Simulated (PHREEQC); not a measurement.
## Alkaline etch or developer: an equilibrium model

Solution (25 °C): 0.18 mol/kgw KOH, 0.0016 mol/kgw Na2SiO3 and 0.00055 mol/kgw (CH3)4NCl. It is in equilibrium with CO2 at log p = -3.4 (atm). Otherwise closed; pH follows from the charge balance.

Model: ion-association model, wateq4f.dat, run in PHREEQC.

Each row changes one thing in this solution. This is a speciation only: nothing precipitates in the calculation.

| case | pH | ionic strength (mol/kgw) | HCO3- (mol/kgw) | CO3-2 (mol/kgw) | Na+ (mol/kgw) | NaCO3- (mol/kgw) | SI of Nahcolite (NaHCO3) | SI of Natron (Na2CO3:10H2O) |
|---|---|---|---|---|---|---|---|---|
| as made | 9.89 | 0.241 | 0.0635 | 0.0585 | 0.00240 | 0.000760 | -3.54 | -5.99 |
| diluted 2-fold with water | 9.75 | 0.115 | 0.0431 | 0.0238 | 0.00136 | 0.000221 | -3.90 | -6.71 |
| KOH from 0.18 to 0.9 mol/kgw | 10.19 | 1.28 | 0.140 | 0.379 | 0.00134 | 0.00183 | -3.51 | -6.01 |
| Na2SiO3 replaced by Na2HAsO4 at the same molality | 9.89 | 0.242 | 0.0630 | 0.0576 | 0.00241 | 0.000750 | -3.54 | -5.99 |
| diluted 100-fold with water | 8.45 | 0.00186 | 0.00177 | 2.69e-5 | 3.20e-5 | 1.33e-8 | -6.74 | -12.37 |

The ionic strength passes 0.7 mol/kgw, the rough limit of the ion-association models, in KOH from 0.18 to 0.9 mol/kgw. Some of these states are supersaturated (in Quartz (slow to form), Chalcedony (slow to form), for instance). (CH3)4N+ isn't in the database: it is added as a free cation with an ion size of 4 Å.
